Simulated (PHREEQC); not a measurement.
0.98 g of hydrous ferric oxide (600 m²/g; 0.2 weak and 0.005 strong sites per Fe, Dzombak-Morel constants, diffuse double layer) in 1 kg of water with 0.005 mol/kgw of an inert sodium salt and 0.0011 mol/kgw NaF and 6.3e-06 mol/kgw PbCl2, at 25 °C; the pH is set by adding NaOH or the inert anion's acid. Oxygen is held at 0.21 atm. No CO2 enters from the air. Precipitation was switched off in this run.

Base run: PHREEQC, ion-association model, wateq4f.dat. Each further column changes one thing. The table gives F sorbed (%).

```tsv
pH	base	no electrostatic term (-no_edl)	background salt from 0.005 to 0.0005 mol/kgw	oxide from 0.98 to 4.9 g/kgw	0.0016 mol/kgw H3BO3 added
3	93.3	2.1	96.3	99.6	93.3
3.5	94.7	3.4	97.0	99.7	94.7
4.5	89.8	4.6	92.4	99.5	89.7
5	82.8	4.7	85.7	99.0	82.8
6	58.5	4.9	60.9	94.8	58.4
6.5	43.2	5.1	45.1	87.7	43.1
7.5	15.4	6.2	16.1	50.6	15.4
8	6.9	6.3	7.2	27.7	6.9
9	1.0	3.5	0.9	4.6	1.0
9.5	0.3	1.7	0.3	1.7	0.3
10.5	0.0	0.2	0.0	0.2	0.1
11	0.0	0.1	0.0	0.1	0.0
```

The oxide is taken as insoluble; below pH 4 it would dissolve. Real BF4- forms and hydrolyses slowly; the run takes it at equilibrium.
